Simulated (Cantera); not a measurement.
A closed system holds: 1 mol Si3N4, a varied amount of N2O, 24 mol H2, held at 17.3 Torr.

Equilibrium computed with Cantera from the NASA thermochemical tables; the gas is ideal and each condensed phase is pure. Candidate condensed phases: H2O, Si, SiO2, Si2N2O, Si3N4; 35 gas species. Mutual solubility and eutectic melting of coexisting phases are not modelled. The tables hold silica as quartz up to 1696 K and as liquid above; real silica turns to tridymite and cristobalite and melts near 1996 K. The numbers say what is thermodynamically allowed, not how fast it happens.

Stable condensed phases, one row left out:

```
T in K \ n(N2O) in mol
         0.045  0.08  0.14  0.25  0.43  0.76   1.3   2.4
   1923      A     A     A     A     A     A     A     A
   1898      A     A     A     A     A     A     A     A
   1873      A     A     A     A     A     A     A     A
   1848      A     A     A     A     A     A     A     A
   1823      A     A     A     A     A     A     A     A
   1798      A     A     A     A     A     A     B     C
   1773      A     A     A     A     A     B     B     C
   1748      A     A     A     A     B     B     B     C
   1723      A     A     B     B     B     B     B     C
   1698      D     E     E     E     E     E     F     C
   1673      E     E     E     E     E     E     F     G
   1623      E     E     E     E     F     F     F     G
   1598      E     E     E     F     F     F     F     G
```

A: Si; B: Si + Si2N2O; C: Si2N2O; D: Si + Si3N4; E: Si + Si2N2O + Si3N4; F: Si2N2O + Si3N4; G: SiO2 + Si2N2O.

Give the row for 1648 K.

0.045: Si + Si2N2O + Si3N4; 0.08: Si + Si2N2O + Si3N4; 0.14: Si + Si2N2O + Si3N4; 0.25: Si + Si2N2O + Si3N4; 0.43: Si + Si2N2O + Si3N4; 0.76: Si2N2O + Si3N4; 1.3: Si2N2O + Si3N4; 2.4: SiO2 + Si2N2O.
